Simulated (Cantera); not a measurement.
Predominance diagram of Li at 1302 °C against the partial pressures of N₂ and Cl₂ (log10, bar). Source: NASA polynomial tables (part measured, part estimated), evaluated in Cantera. Candidates: Li(l), LiCl(l). Only these pure phases compete in this equilibrium. 

```
log p(Cl₂) \ log p(N₂)
        columns: -10, -9.5, -9.1, -8.6, -8.2, -7.7, -7.3, -6.8, -6.4, -5.9, -5.5, -5, -4.5, -4.1, -3.6, -3.2, -2.7, -2.3, -1.8, -1.4, -0.9, -0.5, 0
      0  A A A A A A A A A A A A A A A A A A A A A A A
   -1.5  A A A A A A A A A A A A A A A A A A A A A A A
   -3.1  A A A A A A A A A A A A A A A A A A A A A A A
   -4.6  A A A A A A A A A A A A A A A A A A A A A A A
   -6.2  A A A A A A A A A A A A A A A A A A A A A A A
   -7.7  A A A A A A A A A A A A A A A A A A A A A A A
   -9.2  A A A A A A A A A A A A A A A A A A A A A A A
  -10.8  A A A A A A A A A A A A A A A A A A A A A A A
  -12.3  A A A A A A A A A A A A A A A A A A A A A A A
  -13.8  A A A A A A A A A A A A A A A A A A A A A A A
  -15.4  A A A A A A A A A A A A A A A A A A A A A A A
  -16.9  A A A A A A A A A A A A A A A A A A A A A A A
  -18.5  A A A A A A A A A A A A A A A A A A A A A A A
    -20  B B B B B B B B B B B B B B B B B B B B B B B
```

A: LiCl(l); B: Li(l).
